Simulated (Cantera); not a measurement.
Predominance diagram of Fe at 1350 K against the partial pressures of O₂ and SO₂ (log10, bar). Source: NASA polynomial tables (part measured, part estimated), evaluated in Cantera. Candidates: Fe(γ), FeO(s), FeS(s), Fe₂O₃(s), Fe₃O₄(s). Only these pure phases compete in this equilibrium. FeO, FeS: taken at fixed stoichiometry.

```
log p(SO₂) \ log p(O₂)
        columns: -25, -23.8, -22.6, -21.4, -20.2, -19, -17.9, -16.7, -15.5, -14.3, -13.1, -11.9, -10.7, -9.5, -8.3, -7.1, -6, -4.8, -3.6, -2.4, -1.2, 0
      0  A A A A A A A A A A A A A B B B B B C C C C
   -0.8  A A A A A A A A A A A A D B B B B B C C C C
   -1.5  A A A A A A A A A A A D D B B B B B C C C C
   -2.3  A A A A A A A A A A A D E B B B B B C C C C
   -3.1  A A A A A A A A A A D D E B B B B B C C C C
   -3.8  A A A A A A A A A D D E E B B B B B C C C C
   -4.6  A A A A A A A A A D D E E B B B B B C C C C
   -5.4  A A A A A A A A D D E E E B B B B B C C C C
   -6.2  A A A A A A A D D D E E E B B B B B C C C C
   -6.9  A A A A A A A D D D E E E B B B B B C C C C
   -7.7  A A A A A A D D D F E E E B B B B B C C C C
   -8.5  A A A A A D D D F F E E E B B B B B C C C C
   -9.2  A A A A A D D D F F E E E B B B B B C C C C
    -10  A A A A D D D F F F E E E B B B B B C C C C
```

A: out of reach (another gas would pass 10 bar, or a non-metal would condense); B: Fe₃O₄(s); C: Fe₂O₃(s); D: FeS(s); E: FeO(s); F: Fe(γ).
